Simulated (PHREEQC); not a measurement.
A solution holds 0.0014 mol NH3, 0.0055 mol K2SiO3 and 0.0026 mol K3PO4 per kg of water, at 20 °C. Closed to the air; pH follows from the charge balance.

All values are PHREEQC results (ion-association model, phreeqc.dat), not measurements.

Problem. Give the saturation index SI = log(IAP/K) of Chalcedony (SiO2), SiO2(a) (SiO2), Quartz (SiO2), before anything precipitates. Which could form?

Solution. Chalcedony -0.76; SiO2(a) -1.62; Quartz -0.32. All of them are undersaturated. (pH 11.93.)
